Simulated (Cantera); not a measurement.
An adiabatic, constant-pressure homogeneous reactor starts with C2H4 : O2 : N2 = 1 : 1.76 : 6.64 (molar parts), at 1650 K and 390000 Pa.

Detailed kinetics in Cantera: GRI-Mech 3.0 (53 species, 325 reactions). GRI-Mech 3.0 was tuned for natural gas; its chemistry of ethylene as a main component is partial and can be far from experiment.

One state of this run: T (K) = 2982; x C2H4 = <1e-12; x O2 = 0.00103; x CH2 = 1.30e-11; x CO = 0.156; x H2O = 0.0968; x CO2 = 0.0287; x CH2O = 1.68e-8. x: mole fraction; the columns are a selection and need not sum to one.

### Question
Which value of t (s) does it belong to?
(A) 0.0568
(B) 0.00839
(C) 2.71e-5
(D) 0.00124

### Answer
C, 2.71e-5
